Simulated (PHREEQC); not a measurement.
A solution holds 0.21 mol CuSO4 per kg of water, at 85 °C. Closed to the air; pH follows from the charge balance.

Model: ion-association model, wateq4f.dat, run in PHREEQC.

Q: Give the saturation index SI = log(IAP/K) of Tenorite (CuO), Cu(OH)2 (Cu(OH)2), Chalcanthite (CuSO4:5H2O), before anything precipitates. Which could form?

A: Tenorite +0.43; Cu(OH)2 -0.59; Chalcanthite -0.92. Supersaturated: Tenorite. (pH 3.92.)

Away from 25 °C the constants follow the database's enthalpies or fits; those with neither stay at their 25 °C values.
